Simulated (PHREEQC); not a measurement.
PHREEQC input (ion-association model, phreeqc.dat):

```
SOLUTION 1
  temp 25
  units mmol/kgw
  pH 7 charge
  N(-3) 7.9
  C(4) 0.044
END
```

Output (species under 1e-10 mol/kgw left out):

```
Initial solution 1.

-----------------------------Solution composition------------------------------

	Elements           Molality       Moles

	C(4)              4.400e-05   4.400e-05
	N(-3)             7.900e-03   7.900e-03

----------------------------Description of solution----------------------------

                                       pH  =  10.515      Charge balance
                                       pe  =   4.000
    Specific Conductance (µS/cm,  25°C)  = 100
                        Density (g/cm³)  =   0.99700
                               Volume (L)  =   1.00315
                        Activity of water  =   1.000
                 Ionic strength (mol/kgw)  =   4.384e-04
                       Mass of water (kg)  =   1.000e+00
                 Total alkalinity (eq/kg)  =   7.900e-03
                       Total CO2 (mol/kg)  =   4.400e-05
                       Temperature (°C)  =  25.00
                  Electrical balance (eq)  =  -2.255e-17
 Percent error, 100*(Cat-|An|)/(Cat+|An|)  =  -0.00
                               Iterations  =   8
                                  Total H  = 1.110369e+02
                                  Total O  = 5.550669e+01

----------------------------Distribution of species----------------------------

                                               Log       Log       Log    mole V
   Species          Molality    Activity  Molality  Activity     Gamma  cm³/mol

   OH-             3.396e-04   3.315e-04    -3.469    -3.479    -0.010     -4.12
   H2O             5.551e+01   9.999e-01     1.744    -0.000     0.000     18.07
C(4)          4.400e-05
   CO3-2           2.739e-05   2.491e-05    -4.562    -4.604    -0.041     -5.31
   HCO3-           1.661e-05   1.622e-05    -4.780    -4.790    -0.010     24.67
   CO2             1.113e-09   1.113e-09    -8.954    -8.953     0.000     34.43
N(-3)         7.900e-03
   NH3             7.489e-03   7.490e-03    -2.126    -2.126     0.000     24.42
   NH4+            4.110e-04   4.012e-04    -3.386    -3.397    -0.010     17.95

------------------------------Saturation indices-------------------------------

  Phase               SI** log IAP   log K(298 K,   1 atm)

  CO2(g)           -7.49     -8.95   -1.47  CO2
  H2(g)           -29.08    -32.18   -3.10  H2
  H2O(g)           -1.50     -0.00    1.50  H2O
  NH3(g)           -3.92     -2.13    1.80  NH3
  O2(g)           -25.13    -28.02   -2.89  O2

**For a gas, SI = log10(fugacity). Fugacity = pressure * phi / 1 atm.
  For ideal gases, phi = 1.
```

This is a speciation only: nothing precipitates in the calculation. Species that the database lacks are ignored. Rows of some solids may be left out of the saturation table. The pe isn't typed and stays at its default of 4, so the indices of metals, sulfur and redox gases mean little.
